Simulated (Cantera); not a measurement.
# Ignition delay

Mixture: 4.93 % C₂H₄, 18.2 % O₂, 76.8 % N₂, at 1.00 bar, adiabatic and at constant pressure. Ignition delay is the time to a rise of 400 K.

Model: GRI-Mech 3.0 (53 species, 325 reactions), integrated in Cantera. GRI-Mech 3.0 was tuned for natural gas; its chemistry of ethylene as a main component is partial and can be far from experiment.

| T0 (K) | delay (ms) |
|---|---|
| 1100 | 6.41 |
| 1175 | 0.718 |
| 1250 | 0.189 |
| 1325 | 0.0955 |
| 1400 | 0.0598 |
| 1475 | 0.0415 |
| 1550 | 0.0306 |
| 1625 | 0.0235 |

```json
{
 "apparent activation energy between 1475 and 1625 K": "75 kJ/mol"
}
```
